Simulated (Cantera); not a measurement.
Titanium nitride, carbide and oxide coatings: Ti(NMe2)4 + NH3 + N2

A closed system holds: 1 mol Ti(NMe2)4, 23 mol NH3, 10 mol N2, at 713 Torr.

Method: chemical equilibrium by Gibbs-energy minimisation in Cantera with the NASA 1993 tables (ideal gas, pure condensed phases). Candidate condensed phases: C, C6H6, C7H8, C8H18, Ti, TiC, TiN; 93 gas species. The feed counts by its element totals alone. TiN, TiC: taken at fixed stoichiometry. Condensed phases not in the tables: solid solutions among these carbides, nitrides and lower oxides. Equilibrium is a limit: real reactors are often held back by kinetics, nucleation or transport.

```
T (°C)   x H2   x N2     x CH4     x HCN       x H  n C(graphite)  n TiN(s)  n TiC(s)
------  -----  -----  --------  --------  --------  -------------  --------  --------
802     0.645  0.337    0.0178   7.39e-6   1.21e-8           6.78      1.00         0
902     0.658  0.334   0.00789   2.63e-5   1.02e-7           7.45      1.00         0
1002    0.664  0.332   0.00388   7.65e-5   6.16e-7           7.73      1.00         0
1102    0.666  0.332   0.00210  0.000190   2.87e-6           7.84      1.00         0
1202    0.667  0.331   0.00123  0.000415   1.09e-5           7.88      1.00         0
1302    0.668  0.331  0.000770  0.000822   3.48e-5           7.89      1.00         0
1402    0.667  0.330  0.000510   0.00150   9.73e-5           7.85      1.00         0
1502    0.667  0.330  0.000354   0.00254  0.000243           7.78      1.00         0
1602    0.661  0.334  0.000252   0.00409  0.000547           6.65         0      1.00
1702    0.659  0.332  0.000188   0.00625   0.00114           6.46         0      1.00
1802    0.657  0.331  0.000144   0.00913   0.00221           6.19         0      1.00
```
x: gas mole fraction; n: condensed amount in mol.

From 802 °C to 1502 °C the condensed part is C(graphite) + TiN(s). From 1602 °C to 1802 °C the condensed part is C(graphite) + TiC(s).
